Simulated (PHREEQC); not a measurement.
Part of a PHREEQC output (ion-association model, phreeqc.dat) (species under 1e-09 mol/kgw left out):

```
Initial solution 1.

-----------------------------Solution composition------------------------------

	Elements           Molality       Moles

	Al                7.800e-03   7.800e-03
	Cl                8.300e-01   8.300e-01
	S(6)              1.170e-02   1.170e-02

----------------------------Description of solution----------------------------

                                       pH  =   0.211      Charge balance
                                       pe  =   4.000
    Specific Conductance (µS/cm,  13°C)  = 170436
                        Density (g/cm³)  =   1.01537
                               Volume (L)  =   1.01598
                        Activity of water  =   0.972
                 Ionic strength (mol/kgw)  =   8.654e-01
                       Mass of water (kg)  =   1.000e+00
                 Total alkalinity (eq/kg)  =  -8.300e-01
                       Temperature (°C)  =  13.00
                  Electrical balance (eq)  =   5.955e-14
 Percent error, 100*(Cat-|An|)/(Cat+|An|)  =   0.00
                               Iterations  =  14
                                  Total H  = 1.118424e+02
                                  Total O  = 5.555302e+01

----------------------------Distribution of species----------------------------

                                               Log       Log       Log    mole V
   Species          Molality    Activity  Molality  Activity     Gamma  cm³/mol

   H+              8.197e-01   6.153e-01    -0.086    -0.211    -0.125      0.00
   H2O             5.551e+01   9.716e-01     1.744    -0.012     0.000     18.03
Al            7.800e-03
   Al+3            7.362e-03   5.568e-04    -2.133    -3.254    -1.121    -39.50
   AlSO4+          4.004e-04   2.546e-04    -3.398    -3.594    -0.197     (0)
   AlHSO4+2        3.549e-05   1.274e-05    -4.450    -4.895    -0.445     (0)
   Al(SO4)2-       2.031e-06   1.292e-06    -5.692    -5.889    -0.197     (0)
   AlOH+2          1.986e-08   3.920e-09    -7.702    -8.407    -0.705    -26.23
Cl            8.300e-01
   Cl-             8.300e-01   5.159e-01    -0.081    -0.287    -0.207     18.34
S(6)          1.170e-02
   HSO4-           1.025e-02   7.936e-03    -1.989    -2.100    -0.111     39.97
   SO4-2           1.009e-03   1.700e-04    -2.996    -3.769    -0.773     15.49
   AlSO4+          4.004e-04   2.546e-04    -3.398    -3.594    -0.197     (0)
   AlHSO4+2        3.549e-05   1.274e-05    -4.450    -4.895    -0.445     (0)
   Al(SO4)2-       2.031e-06   1.292e-06    -5.692    -5.889    -0.197     (0)

------------------------------Saturation indices-------------------------------

  Phase               SI** log IAP   log K(286 K,   1 atm)

  Al(OH)3(a)      -14.27     -2.66   11.61  Al(OH)3
  Gibbsite        -11.47     -2.66    8.81  Al(OH)3
  H2(g)            -8.45    -11.52   -3.07  H2
  H2O(g)           -1.84     -0.01    1.83  H2O
  O2(g)           -70.61    -73.40   -2.79  O2

**For a gas, SI = log10(fugacity). Fugacity = pressure * phi / 1 atm.
  For ideal gases, phi = 1.
```

Task: What share of the S does its main species hold, and what mean charge does dissolved S carry?

Result: HSO4- holds 88 % of the S; over all its species the charge per S is -1.01.

No solid was allowed to form. Ionic strength above about 0.7 mol/kgw puts this run outside the model's range. Away from 25 °C the constants follow the database's enthalpies or fits; those with neither stay at their 25 °C values. Rows of some solids may be left out of the saturation table. The pe isn't typed and stays at its default of 4, so the indices of metals, sulfur and redox gases mean little. Solids whose constants lack an enthalpy keep their 25 °C log K in the table.
